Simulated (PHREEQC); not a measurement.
Part of a PHREEQC output (ion-association model, wateq4f.dat) (species under 1e-09 mol/kgw left out):

```
Initial solution 1.

-----------------------------Solution composition------------------------------

	Elements           Molality       Moles

	Br                2.420e-03   2.420e-03
	C(4)              1.306e-05   1.306e-05  Equilibrium with CO2(g)
	K                 2.420e-03   2.420e-03

----------------------------Description of solution----------------------------

                                       pH  =   5.659      Charge balance
                                       pe  =   4.000
                        Activity of water  =   1.000
                 Ionic strength (mol/kgw)  =   2.422e-03
                       Mass of water (kg)  =   1.000e+00
                 Total alkalinity (eq/kg)  =  -4.109e-13
                       Total CO2 (mol/kg)  =   1.306e-05
                       Temperature (°C)  =  25.00
                  Electrical balance (eq)  =   4.109e-13
 Percent error, 100*(Cat-|An|)/(Cat+|An|)  =   0.00
                               Iterations  =   8
                                  Total H  = 1.110124e+02
                                  Total O  = 5.550625e+01

----------------------------Distribution of species----------------------------

                                               Log       Log       Log    mole V
   Species          Molality    Activity  Molality  Activity     Gamma  cm³/mol

   H+              2.307e-06   2.193e-06    -5.637    -5.659    -0.022      0.00
   OH-             4.820e-09   4.564e-09    -8.317    -8.341    -0.024     (0)
   H2O             5.551e+01   9.999e-01     1.744    -0.000     0.000     18.07
Br            2.420e-03
   Br-             2.420e-03   2.292e-03    -2.616    -2.640    -0.024     (0)
C(4)          1.306e-05
   CO2             1.076e-05   1.077e-05    -4.968    -4.968     0.000     (0)
   HCO3-           2.302e-06   2.183e-06    -5.638    -5.661    -0.023     (0)
K             2.420e-03
   K+              2.420e-03   2.291e-03    -2.616    -2.640    -0.024     (0)

------------------------------Saturation indices-------------------------------

  Phase               SI** log IAP   log K(298 K,   1 atm)

  CO2(g)           -3.50     -4.97   -1.47  CO2
  H2(g)           -19.32    -22.47   -3.15  H2
  H2O(g)           -1.51     -0.00    1.51  H2O
  O2(g)           -44.55    -47.44   -2.89  O2

**For a gas, SI = log10(fugacity). Fugacity = pressure * phi / 1 atm.
  For ideal gases, phi = 1.
```

Question: What share of the C does its main species hold, and what mean charge does dissolved C carry?

Answer: CO2 holds 82 % of the C; over all its species the charge per C is -0.18.

This is a speciation only: nothing precipitates in the calculation. Rows of some solids may be left out of the saturation table. The pe isn't typed and stays at its default of 4, so the indices of metals, sulfur and redox gases mean little.
